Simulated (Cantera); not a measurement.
Standard-state values (1 bar) from the NASA 1993 polynomials, evaluated with Cantera. Values are per mole of reaction as written; species without (g) are pure solids or liquids, kept so even where they would boil at 1 bar.

2 H₂O₂(g) + 2 CrN ⇌ Cr₂O₃ + 2 H₂(g) + N₂O(g)

| T (K) | ΔH° (kJ) | ΔS° (J/K) | ΔG° (kJ) | log10 K |
|---|---|---|---|---|
| 498 | (withheld) | (withheld) | (withheld) | (withheld) |
| 548 | -540.2 | 32.7 | -558.2 | 53.20 |
| 598 | -539.2 | 34.5 | -559.9 | 48.90 |
| 648 | -538.3 | 36.0 | -561.6 | 45.27 |
| 698 | (withheld) | (withheld) | (withheld) | (withheld) |

Problem. What belongs in the gaps?

Solution. 
- 498, ΔH° (kJ): -541.3
- 498, ΔS° (J/K): 30.7
- 498, ΔG° (kJ): -556.6
- 498, log10 K: 58.38
- 698, ΔH° (kJ): -537.4
- 698, ΔS° (J/K): 37.3
- 698, ΔG° (kJ): -563.4
- 698, log10 K: 42.16
